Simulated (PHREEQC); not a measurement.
## Sulfide liquor

Consider water at 15 °C with 0.14 mol NaHS, 0.00885 mol NaHCO3 and 0.00031 mol CdCl2 per kg of water. Closed to the air; pH follows from the charge balance.

Model: ion-association model, wateq4f.dat, run in PHREEQC.

Q: Give the saturation index SI = log(IAP/K) of Greenockite (CdS), Nahcolite (NaHCO3), Halite (NaCl), Natron (Na2CO3:10H2O), before anything precipitates. Which could form?

A: Greenockite +3.49; Nahcolite -2.55; Halite -5.85; Natron -3.83. Supersaturated: Greenockite. (pH 9.04.)
